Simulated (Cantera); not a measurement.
## Equilibrium for thermal oxidation and active oxidation of silicon: Si + CO2 + N2

Input: 1 mol Si, 0.024 mol CO2, 400 mol N2.

These are equilibrium values from Cantera (NASA tables, ideal gas, pure condensed phases), not measurements of a reactor. Candidate condensed phases: C, Si, SiC, SiO2, Si2N2O, Si3N4; 34 gas species. N2 is the only nitrogen source here; it is nearly inert below about 1500 K, so the nitride shown seldom forms there in practice. Mutual solubility and eutectic melting of coexisting phases are not modelled. The numbers say what is thermodynamically allowed, not how fast it happens.

Question: Map the stable condensed phases over T = 1400, 1425, 1450, 1475, 1500, 1525, 1550, 1575, 1600, 1625, 1650, 1675, 1700 K and P in Pa = 0.10, 1, 10, 100, 1000, 10000, 100000, 1000000.

Answer: 
```
T in K \ P in Pa
            0.10       1      10     100    1000   10000  100000 1000000
   1700        A       A       B       C       D       E       F       F
   1675        A       A       B       C       D       E       F       F
   1650        A       A       B       D       E       F       F       F
   1625        A       A       C       D       E       F       F       F
   1600        A       B       C       D       E       F       F       F
   1575        A       B       C       D       E       F       F       F
   1550        A       B       C       D       E       F       F       G
   1525        A       C       D       D       F       F       F       G
   1500        B       C       D       E       F       F       F       G
   1475        B       C       D       E       F       F       G       G
   1450        B       C       D       E       F       F       G       G
   1425        C       C       D       F       F       F       G       G
   1400        C       D       D       F       F       F       G       G
```
A: gas only; B: SiC; C: Si + SiC; D: SiC + Si3N4; E: Si3N4; F: Si2N2O + Si3N4; G: C + Si2N2O + Si3N4.
